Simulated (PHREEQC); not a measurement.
Synthetic water in mg/L, 16 °C, pH 5.69, pe 8.7:

```tsv
constituent	mg/L
Na	0.0819
K	0.00645
Ca	0.167
Mg	0.109
Cl	0.529
S(6) as SO4	0.0512
Alkalinity as HCO3	0.327
B	0.000123
Si as SiO2	0.0142
F	4.77e-05
Cd	0.000402
```

Valence states are taken as typed.

All values are PHREEQC results (ion-association model, phreeqc.dat), not measurements.

**Question.** Give the saturation index SI = log(IAP/K) of Chalcedony (SiO2), SiO2(a) (SiO2), Quartz (SiO2), before anything precipitates. Which could form?

**Answer.** Chalcedony -2.97; SiO2(a) -3.84; Quartz -2.51. All of them are undersaturated. (pH 5.69.)

SiF6-2 is the database's only silicon fluoride. Real BF4- forms and hydrolyses slowly; the run takes it at equilibrium.
